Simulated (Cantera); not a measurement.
**Ignition delay**

Mixture: 6.27 % C₂H₄, 23.5 % O₂, 70.2 % N₂, equivalence ratio 0.80, at 1350 Torr, adiabatic and at constant volume. Ignition delay is the time to a rise of 400 K.

Detailed kinetics in Cantera: GRI-Mech 3.0 (53 species, 325 reactions). GRI-Mech 3.0 was tuned for natural gas; its chemistry of ethylene as a main component is partial and can be far from experiment.

| T0 (K) | delay (ms) |
|---|---|
| 1150 | 1.57 |
| 1225 | 0.230 |
| 1300 | 0.0682 |
| 1375 | 0.0349 |
| 1450 | 0.0219 |

```json
{
 "apparent activation energy between 1300 and 1450 K": "120 kJ/mol"
}
```
